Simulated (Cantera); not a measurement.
Feed: 1 mol SiC, 0.029 mol CO2, 580 mol N2, at 1498.15 K and 750 Torr.

Equilibrium computed with Cantera from the NASA thermochemical tables; the gas is ideal and each condensed phase is pure. Candidate condensed phases: C, Si, SiC, SiO2, Si2N2O, Si3N4; 34 gas species. N2 is the only nitrogen source here; it is nearly inert below about 1500 K, so the nitride shown seldom forms there in practice. Mutual solubility and eutectic melting of coexisting phases are not modelled. The numbers say what is thermodynamically allowed, not how fast it happens.

### Question
What is the equilibrium state?

### Answer
```
Quantity                               Result
--------------------------------  -----------
x(N2)                                   1.000
x(CO)                                 8.61e-5
n(C(graphite))                      0.979 mol
n(Si2N2O(s))                      0.00810 mol
n(Si3N4(s))                         0.328 mol
gas amount                          579.4 mol
log10 activity of Si(s) (absent)        -2.89
```
